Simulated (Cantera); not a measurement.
A closed system holds: 1 mol Si3N4, 2.3 mol CO2, a varied amount of N2, at 1330 Pa.

Equilibrium computed with Cantera from the NASA thermochemical tables; the gas is ideal and each condensed phase is pure. Candidate condensed phases: C, Si, SiC, SiO2, Si2N2O, Si3N4; 34 gas species. Mutual solubility and eutectic melting of coexisting phases are not modelled. The tables hold silica as quartz up to 1696 K and as liquid above; real silica turns to tridymite and cristobalite and melts near 1996 K. Rates play no part.

Q: What condenses at these points (T in K, n(N2) in mol): (1773, 180); (1548, 410); (1748, 410); (1573, 290); (1748, 120); (1748, 180); (1673, 59)?

A: 
```tsv
T (K)	n(N2) in mol	condensed phases	Si condensed (%)
1773	180	SiC	11.5
1548	410	SiO2 + Si2N2O	66.1
1748	410	SiC	11.4
1573	290	SiO2 + Si2N2O	55.2
1748	120	SiC + Si2N2O	45.5
1748	180	SiC + Si2N2O	31.0
1673	59	Si2N2O	46.7
```
